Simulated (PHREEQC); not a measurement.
## Spent oxide etchant: an equilibrium model

A solution holds 2.2 mmol/kgw HF, 3.4 mmol/kgw (NH4)2SiF6 and 25 mmol/kgw H3AsO4, at 25 °C. Closed to the air; pH follows from the charge balance.

Computed with PHREEQC (ion-association model, wateq4f.dat).

Each row changes one thing in this solution. No solid was allowed to form.

```json
[
 {"case": "as made", "pH": "2.06", "ionic strength (mol/kgw)": "0.0196", "H3AsO4 (mol/kgw)": "0.0150", "H2AsO4- (mol/kgw)": "0.0100", "HF (mol/kgw)": "0.00378", "SiF6-2 (mol/kgw)": "0.00307", "SI of Chalcedony (SiO2)": "+0.08"},
 {"case": "0.00041 mol/kgw NH4HCO3 added", "pH": "2.08", "ionic strength (mol/kgw)": "0.0197", "H3AsO4 (mol/kgw)": "0.0148", "H2AsO4- (mol/kgw)": "0.0102", "HF (mol/kgw)": "0.00375", "SiF6-2 (mol/kgw)": "0.00307", "SI of Chalcedony (SiO2)": "+0.07"},
 {"case": "0.0011 mol/kgw H3PO4 added", "pH": "2.05", "ionic strength (mol/kgw)": "0.0199", "H3AsO4 (mol/kgw)": "0.0152", "H2AsO4- (mol/kgw)": "0.00984", "HF (mol/kgw)": "0.00381", "SiF6-2 (mol/kgw)": "0.00306", "SI of Chalcedony (SiO2)": "+0.08"},
 {"case": "(NH4)2SiF6 from 0.0034 to 0.034 mol/kgw", "pH": "2.07", "ionic strength (mol/kgw)": "0.112", "H3AsO4 (mol/kgw)": "0.0141", "H2AsO4- (mol/kgw)": "0.0109", "HF (mol/kgw)": "0.00469", "SiF6-2 (mol/kgw)": "0.0335", "SI of Chalcedony (SiO2)": "+0.28"},
 {"case": "temperature from 25 to 45 °C", "pH": "2.12", "ionic strength (mol/kgw)": "0.0181", "H3AsO4 (mol/kgw)": "0.0153", "H2AsO4- (mol/kgw)": "0.00966", "HF (mol/kgw)": "0.00604", "SiF6-2 (mol/kgw)": "0.00267", "SI of Chalcedony (SiO2)": "+0.20"},
 {"case": "(NH4)2SiF6 replaced by K2SiO3 at the same molality", "pH": "2.25", "ionic strength (mol/kgw)": "0.0131", "H3AsO4 (mol/kgw)": "0.0124", "H2AsO4- (mol/kgw)": "0.0126", "HF (mol/kgw)": "0.00131", "SiF6-2 (mol/kgw)": "0.000116", "SI of Chalcedony (SiO2)": "+1.07"},
 {"case": "temperature from 25 to 50 °C", "pH": "2.13", "ionic strength (mol/kgw)": "0.0177", "H3AsO4 (mol/kgw)": "0.0154", "H2AsO4- (mol/kgw)": "0.00961", "HF (mol/kgw)": "0.00679", "SiF6-2 (mol/kgw)": "0.00254", "SI of Chalcedony (SiO2)": "+0.22"}
]
```

Some of these states are supersaturated (in Quartz (slow to form), Chalcedony (slow to form), SiO2(a), for instance). Away from 25 °C the constants follow the database's enthalpies or fits; those with neither stay at their 25 °C values. SiF6-2 is the database's only silicon fluoride.
